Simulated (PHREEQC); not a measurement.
Part of a PHREEQC output (ion-association model, phreeqc.dat) (species under 1e-09 mol/kgw left out):

```
Initial solution 1.

-----------------------------Solution composition------------------------------

	Elements           Molality       Moles

	Cl                7.000e-04   7.000e-04
	Cu(2)             2.300e-03   2.300e-03
	N(5)              1.660e-02   1.660e-02
	Na                7.000e-04   7.000e-04

----------------------------Description of solution----------------------------

                                       pH  =   1.976      Charge balance
                                       pe  =   4.000
    Specific Conductance (µS/cm,  70°C)  = 11329
                        Density (g/cm³)  =   0.97850
                               Volume (L)  =   1.02323
                        Activity of water  =   0.999
                 Ionic strength (mol/kgw)  =   1.957e-02
                       Mass of water (kg)  =   1.000e+00
                 Total alkalinity (eq/kg)  =  -1.200e-02
                       Temperature (°C)  =  70.00
                  Electrical balance (eq)  =   1.009e-10
 Percent error, 100*(Cat-|An|)/(Cat+|An|)  =   0.00
                               Iterations  =   8
                                  Total H  = 1.110244e+02
                                  Total O  = 5.555602e+01

----------------------------Distribution of species----------------------------

                                               Log       Log       Log    mole V
   Species          Molality    Activity  Molality  Activity     Gamma  cm³/mol

   H+              1.200e-02   1.058e-02    -1.921    -1.976    -0.055      0.00
   H2O             5.551e+01   9.995e-01     1.744    -0.000     0.000     18.43
Cl            7.000e-04
   Cl-             6.837e-04   5.869e-04    -3.165    -3.231    -0.066     17.91
   CuCl+           1.625e-05   1.397e-05    -4.789    -4.855    -0.066     -6.27
   CuCl2           6.688e-09   6.718e-09    -8.175    -8.173     0.002     62.72
Cu(2)         2.300e-03
   Cu+2            2.284e-03   1.304e-03    -2.641    -2.885    -0.244    -27.40
   CuCl+           1.625e-05   1.397e-05    -4.789    -4.855    -0.066     -6.27
   CuCl2           6.688e-09   6.718e-09    -8.175    -8.173     0.002     62.72
   CuOH+           1.433e-09   1.232e-09    -8.844    -8.909    -0.066     (0)
N(5)          1.660e-02
   NO3-            1.660e-02   1.418e-02    -1.780    -1.848    -0.068     32.03
Na            7.000e-04
   Na+             7.000e-04   6.042e-04    -3.155    -3.219    -0.064      0.07

------------------------------Saturation indices-------------------------------

  Phase               SI** log IAP   log K(343 K,   1 atm)

  H2(g)           -12.13    -15.27   -3.14  H2
  H2O(g)           -0.52     -0.00    0.51  H2O
  Halite           -8.05     -6.45    1.60  NaCl
  O2(g)           -46.13    -49.22   -3.09  O2

**For a gas, SI = log10(fugacity). Fugacity = pressure * phi / 1 atm.
  For ideal gases, phi = 1.
```

Q: What share of the Cl does its main species hold, and what mean charge does dissolved Cl carry?

A: Cl- holds 98 % of the Cl; over all its species the charge per Cl is -0.95.

Precipitation was switched off in this run. Complexes and solids missing from the database can't appear. At this temperature some constants are extrapolated from 25 °C, and those without enthalpy data are left unchanged. Rows of some solids may be left out of the saturation table. The pe isn't typed and stays at its default of 4, so the indices of metals, sulfur and redox gases mean little. Solids whose constants lack an enthalpy keep their 25 °C log K in the table.
